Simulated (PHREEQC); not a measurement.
Part of a PHREEQC output (ion-association model, wateq4f.dat) (species under 1e-09 mol/kgw left out):

```
Initial solution 1.

-----------------------------Solution composition------------------------------

	Elements           Molality       Moles

	B                 3.300e-04   3.300e-04
	K                 1.300e-03   1.300e-03

----------------------------Description of solution----------------------------

                                       pH  =  10.971      Charge balance
                                       pe  =   4.000
                        Activity of water  =   1.000
                 Ionic strength (mol/kgw)  =   1.300e-03
                       Mass of water (kg)  =   1.000e+00
                 Total alkalinity (eq/kg)  =   1.300e-03
                       Temperature (°C)  =  25.00
                  Electrical balance (eq)  =  -2.986e-13
 Percent error, 100*(Cat-|An|)/(Cat+|An|)  =  -0.00
                               Iterations  =   7
                                  Total H  = 1.110141e+02
                                  Total O  = 5.550818e+01

----------------------------Distribution of species----------------------------

                                               Log       Log       Log    mole V
   Species          Molality    Activity  Molality  Activity     Gamma  cm³/mol

   OH-             9.758e-04   9.369e-04    -3.011    -3.028    -0.018     (0)
   H2O             5.551e+01   1.000e+00     1.744    -0.000     0.000     18.07
B             3.300e-04
   H2BO3-          3.242e-04   3.112e-04    -3.489    -3.507    -0.018     (0)
   H3BO3           5.776e-06   5.778e-06    -5.238    -5.238     0.000     (0)
K             1.300e-03
   K+              1.300e-03   1.248e-03    -2.886    -2.904    -0.018     (0)

------------------------------Saturation indices-------------------------------

  Phase               SI** log IAP   log K(298 K,   1 atm)

  H2(g)           -29.94    -33.09   -3.15  H2
  H2O(g)           -1.51     -0.00    1.51  H2O
  O2(g)           -23.30    -26.20   -2.89  O2

**For a gas, SI = log10(fugacity). Fugacity = pressure * phi / 1 atm.
  For ideal gases, phi = 1.
```

Task: What share of the B does its main species hold, and what mean charge does dissolved B carry?

Result: H2BO3- holds 98 % of the B; over all its species the charge per B is -0.98.

Precipitation was switched off in this run. Complexes and solids missing from the database can't appear. Rows of some solids may be left out of the saturation table. The pe isn't typed and stays at its default of 4, so the indices of metals, sulfur and redox gases mean little.
